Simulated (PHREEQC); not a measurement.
0.79 g of hydrous ferric oxide (600 m²/g; 0.2 weak and 0.005 strong sites per Fe, Dzombak-Morel constants, diffuse double layer) in 1 kg of water with 0.3 mol/kgw of an inert sodium salt and 0.00051 mol Na2SO4, at 25 °C; the pH is set by adding NaOH or the inert anion's acid. Oxygen alone is held at its pressure in air (log pO2 = -0.68). CO2 from the air is kept out. No solid was allowed to form.

Base run: PHREEQC, ion-association model, wateq4f.dat. Each further column changes one thing. The table gives surface charge σ (C/m²).

| pH | base | background salt from 0.3 to 0.03 mol/kgw | oxide from 0.79 to 4 g/kgw | 0.0058 mol/kgw BaCl2 added |
|---|---|---|---|---|
| 3 | 0.228 | 0.160 | 0.328 | 0.234 |
| 4.33 | 0.215 | 0.115 | 0.297 | 0.221 |
| 5.67 | 0.148 | 0.054 | 0.172 | 0.154 |
| 7 | 0.063 | 0.023 | 0.063 | 0.069 |
| 8.33 | -0.012 | -0.005 | -0.012 | -0.005 |
| 9.67 | -0.102 | -0.046 | -0.102 | -0.039 |
| 11 | -0.244 | -0.139 | -0.245 | -0.041 |

The oxide is taken as insoluble; below pH 4 it would dissolve. In at least one series the solution becomes supersaturated in solids that the run did not let form, among them Barite.
